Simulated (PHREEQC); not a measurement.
0.5 mol of SiO2(a) (SiO2) is brought to equilibrium with 1 kg of water holding 0.18 mol/kgw NaCl, at 25 °C under several pressures of CO2. O2 is buffered at 0.21 atm. Names ending in (a), (am) or -a are amorphous solids. Only these solids could form: SiO2(a).

All values are PHREEQC results (ion-association model, phreeqc.dat), not measurements.

```tsv
log pCO2 (atm)	pH	dissolved Si (mol/kgw)	CO2 (mol/kgw)
-5	6.15	0.00184	3.26e-7
-4.5	6.03	0.00184	1.03e-6
-4	5.85	0.00184	3.26e-6
-3.5	5.62	0.00184	1.03e-5
-3	5.38	0.00184	3.26e-5
-2.5	5.13	0.00184	0.000103
-2	4.89	0.00184	0.000326
-1.5	4.64	0.00184	0.00103
-1	4.39	0.00184	0.00326
-0.5	4.14	0.00184	0.0103
0	3.89	0.00184	0.0325
```
